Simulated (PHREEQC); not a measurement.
PHREEQC input (ion-association model, wateq4f.dat):

```
SOLUTION 1
  temp 25
  units mmol/kgw
  pH 7 charge
  Cl 7
  S(6) 7.8
  Cu(2) 4.4
  Ni 3.4
END
```

Output (species under 1e-12 mol/kgw left out):

```
Initial solution 1.

-----------------------------Solution composition------------------------------

	Elements           Molality       Moles

	Cl                7.000e-03   7.000e-03
	Cu(2)             4.400e-03   4.400e-03
	Ni                3.400e-03   3.400e-03
	S(6)              7.800e-03   7.800e-03

----------------------------Description of solution----------------------------

                                       pH  =   2.310      Charge balance
                                       pe  =   4.000
                        Activity of water  =   1.000
                 Ionic strength (mol/kgw)  =   2.863e-02
                       Mass of water (kg)  =   1.000e+00
                 Total alkalinity (eq/kg)  =  -7.000e-03
                       Temperature (°C)  =  25.00
                  Electrical balance (eq)  =   5.266e-12
 Percent error, 100*(Cat-|An|)/(Cat+|An|)  =   0.00
                               Iterations  =   9
                                  Total H  = 1.110194e+02
                                  Total O  = 5.553742e+01

----------------------------Distribution of species----------------------------

                                               Log       Log       Log    mole V
   Species          Molality    Activity  Molality  Activity     Gamma  cm³/mol

   H+              5.587e-03   4.894e-03    -2.253    -2.310    -0.058      0.00
   OH-             2.415e-12   2.045e-12   -11.617   -11.689    -0.072     (0)
   H2O             5.551e+01   9.996e-01     1.744    -0.000     0.000     18.07
Cl            7.000e-03
   Cl-             6.939e-03   5.882e-03    -2.159    -2.230    -0.072     (0)
   CuCl+           3.491e-05   2.968e-05    -4.457    -4.528    -0.071     (0)
   NiCl+           2.452e-05   2.090e-05    -4.610    -4.680    -0.069     (0)
   NiCl2           4.434e-07   4.463e-07    -6.353    -6.350     0.003     (0)
   CuCl2           9.312e-08   9.374e-08    -7.031    -7.028     0.003     (0)
   CuCl3-          2.302e-12   1.956e-12   -11.638   -11.709    -0.071     (0)
Cu(2)         4.400e-03
   Cu+2            3.402e-03   1.874e-03    -2.468    -2.727    -0.259     (0)
   CuSO4           9.630e-04   9.694e-04    -3.016    -3.014     0.003     (0)
   CuCl+           3.491e-05   2.968e-05    -4.457    -4.528    -0.071     (0)
   CuCl2           9.312e-08   9.374e-08    -7.031    -7.028     0.003     (0)
   CuOH+           4.504e-09   3.828e-09    -8.346    -8.417    -0.071     (0)
   Cu2(OH)2+2      1.216e-11   6.413e-12   -10.915   -11.193    -0.278     (0)
   CuCl3-          2.302e-12   1.956e-12   -11.638   -11.709    -0.071     (0)
   Cu(OH)2         1.623e-12   1.634e-12   -11.790   -11.787     0.003     (0)
Ni            3.400e-03
   Ni+2            2.681e-03   1.414e-03    -2.572    -2.849    -0.278     (0)
   NiSO4           6.939e-04   6.985e-04    -3.159    -3.156     0.003     (0)
   NiCl+           2.452e-05   2.090e-05    -4.610    -4.680    -0.069     (0)
   NiCl2           4.434e-07   4.463e-07    -6.353    -6.350     0.003     (0)
   Ni(SO4)2-2      1.801e-07   9.501e-08    -6.745    -7.022    -0.278     (0)
   NiOH+           4.679e-11   3.988e-11   -10.330   -10.399    -0.069     (0)
S(6)          7.800e-03
   SO4-2           4.730e-03   2.533e-03    -2.325    -2.596    -0.271     (0)
   HSO4-           1.413e-03   1.205e-03    -2.850    -2.919    -0.069     (0)
   CuSO4           9.630e-04   9.694e-04    -3.016    -3.014     0.003     (0)
   NiSO4           6.939e-04   6.985e-04    -3.159    -3.156     0.003     (0)
   Ni(SO4)2-2      1.801e-07   9.501e-08    -6.745    -7.022    -0.278     (0)

------------------------------Saturation indices-------------------------------

  Phase               SI** log IAP   log K(298 K,   1 atm)

  Antlerite        -9.83     -1.54    8.29  Cu3(OH)4SO4
  Atacamite        -8.09     -0.75    7.34  Cu2(OH)3Cl
  Brochantite     -14.98      0.36   15.34  Cu4(OH)6SO4
  Bunsenite       -10.68      1.77   12.45  NiO
  Chalcanthite     -2.68     -5.32   -2.64  CuSO4:5H2O
  Cu(OH)2          -6.75      1.89    8.64  Cu(OH)2
  CuOCuSO4        -14.96     -3.43   11.53  CuO:CuSO4
  CuSO4            -8.33     -5.32    3.01  CuSO4
  H2(g)           -12.62    -15.77   -3.15  H2
  H2O(g)           -1.51     -0.00    1.51  H2O
  Langite         -16.43      0.36   16.79  Cu4(OH)6SO4:H2O
  Melanothallite  -10.92     -7.19    3.73  CuCl2
  Morenosite       -3.09     -5.45   -2.36  NiSO4:7H2O
  Ni(OH)2          -9.03      1.77   10.80  Ni(OH)2
  Ni4(OH)6SO4     -32.13     -0.13   32.00  Ni4(OH)6SO4
  O2(g)           -57.95    -60.84   -2.89  O2
  Retgersite       -3.41     -5.45   -2.04  NiSO4:6H2O
  Tenorite         -5.73      1.89    7.62  CuO

**For a gas, SI = log10(fugacity). Fugacity = pressure * phi / 1 atm.
  For ideal gases, phi = 1.
```

Precipitation was switched off in this run. Species that the database lacks are ignored. Rows of some solids may be left out of the saturation table. The pe isn't typed and stays at its default of 4, so the indices of metals, sulfur and redox gases mean little.
